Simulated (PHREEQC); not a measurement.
Synthetic water in mg/L, 20 °C, pH 6.95, pe 9.8: Na 4.65; K 0.00684; Ca 4.61; Mg 0.444; Cl 3.37; S(6) as SO4 13.2; Alkalinity as HCO3 6.65; Pb 0.0163; Ba 1.7.

Valence states are taken as typed.

The numbers come from PHREEQC with the ion-association model, phreeqc.dat.

```yaml
ionic_strength: 0.000757 mol/kgw
charge_balance_error: 1.6 %
```

```csv
species,molality,activity,log γ
Na+,0.000202,0.000196,-0.013
SO4-2,0.000134,0.000119,-0.053
Ca+2,0.000113,9.99e-5,-0.053
HCO3-,0.000109,0.000105,-0.013
Cl-,9.51e-5,9.22e-5,-0.013
CO2,2.85e-5,2.85e-5,0.000
Mg+2,1.79e-5,1.58e-5,-0.053
Ba+2,1.17e-5,1.04e-5,-0.054
```

Precipitation was switched off in this run. Saturation is exceeded, for instance for Barite; the values hold only as long as no solid forms.
